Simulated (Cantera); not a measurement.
Feed: 1 mol CO, 0.026 mol NH₃, a varied amount of H₂, equilibrated at 1 atm.

Points: T (K) = 723, 873, 1023, 1173, 1323, 1473, 1623, 1773, 1923, 2073; n(H2) (mol) = 0.42, 0.73, 1.3, 2.3, 4, 7.1, 12, 22.

Cantera's Mixture.equilibrate('TP', solver="vcs", rtol=1e-11, max_steps=5000) on the NASA tables stopped like this:

```
ERROR: FAILURE its = 5001!

*******************************************************************************
CanteraError thrown by MultiPhase::equilibrate:
VCS solver failed. Return code: -1
*******************************************************************************
```

### Question
What got this run through?

### Answer
Several could match; the one computed here: The failure is numerical, not chemical. The same input converged with solver="gibbs", rtol=1e-10, max_steps=50000, and the result passed a check of the equilibrium conditions:
```
    723       0.42  C(gr)
    723       0.73  C(gr)
    723        1.3  C(gr)
    723        2.3  C(gr)
    723          4  gas only
    723        7.1  gas only
    723         12  gas only
    723         22  gas only
    873       0.42  C(gr)
    873       0.73  C(gr)
    873        1.3  C(gr)
    873        2.3  C(gr)
    873          4  C(gr)
    873        7.1  gas only
    873         12  gas only
    873         22  gas only
   1023       0.42  C(gr)
   1023       0.73  C(gr)
   1023        1.3  C(gr)
   1023        2.3  C(gr)
   1023          4  C(gr)
   1023        7.1  gas only
   1023         12  gas only
   1023         22  gas only
   1173       0.42  C(gr)
   1173       0.73  C(gr)
   1173        1.3  C(gr)
   1173        2.3  C(gr)
   1173          4  gas only
   1173        7.1  gas only
   1173         12  gas only
   1173         22  gas only
   1323       0.42  C(gr)
   1323       0.73  C(gr)
   1323        1.3  C(gr)
   1323        2.3  gas only
   1323          4  gas only
   1323        7.1  gas only
   1323         12  gas only
   1323         22  gas only
   1473       0.42  C(gr)
   1473       0.73  C(gr)
   1473        1.3  gas only
   1473        2.3  gas only
   1473          4  gas only
   1473        7.1  gas only
   1473         12  gas only
   1473         22  gas only
   1623       0.42  gas only
   1623       0.73  gas only
   1623        1.3  gas only
   1623        2.3  gas only
   1623          4  gas only
   1623        7.1  gas only
   1623         12  gas only
   1623         22  gas only
   1773       0.42  gas only
   1773       0.73  gas only
   1773        1.3  gas only
   1773        2.3  gas only
   1773          4  gas only
   1773        7.1  gas only
   1773         12  gas only
   1773         22  gas only
   1923       0.42  gas only
   1923       0.73  gas only
   1923        1.3  gas only
   1923        2.3  gas only
   1923          4  gas only
   1923        7.1  gas only
   1923         12  gas only
   1923         22  gas only
   2073       0.42  gas only
   2073       0.73  gas only
   2073        1.3  gas only
   2073        2.3  gas only
   2073          4  gas only
   2073        7.1  gas only
   2073         12  gas only
   2073         22  gas only
```

The gas is ideal and each condensed phase is pure.
